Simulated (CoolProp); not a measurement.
The fluid at 369.61 K and 2.74 MPa flows at 10 m/s in a round tube of 10 mm bore and 15 µm roughness, fully developed (64/Re and Nu = 3.66 if laminar; Colebrook and Gnielinski if turbulent). The same conditions are run with several fluids, on thermodynamics alone (safety and materials aside).

The numbers come from the reference Helmholtz-energy equation of state of each fluid (R152A: Outcalt 1996; R404A: Lemmon 2003; R143a: Lemmon and Jacobsen 2000; R1234yf: Lemmon 2022; CHF3 (R23): Penoncello 2003) in CoolProp. Blends and air are pseudo-pure fits.

| fluid | Reynolds number | Darcy friction factor | pressure drop (Pa/m) | heat-transfer coefficient (W/(m² K)) | mass flow (kg/h) |
|---|---|---|---|---|---|
| R152A | 591000 | 0.0221 | 9850 | ___ | 252 |
| R404A | ___ | 0.0221 | 12600 | 4060 | 324 |
| R143a | ___ | 0.0221 | 10900 | 4000 | 280 |
| R1234yf | ___ | ___ | 17800 | 6670 | 459 |
| CHF3 (R23) | 371000 | 0.0223 | ___ | 1960 | 196 |

Problem. Complete the blanks.

Solution. 
- R152A, heat-transfer coefficient (W/(m² K)): 4700
- R404A, Reynolds number: 671000
- R143a, Reynolds number: 632000
- R1234yf, Reynolds number: 922000
- R1234yf, Darcy friction factor: 0.0220
- CHF3 (R23), pressure drop (Pa/m): 7740

Transport values come from each fluid's own correlations; those of R152A, R143a, R1234yf are estimates that may be off by 10 % or more.
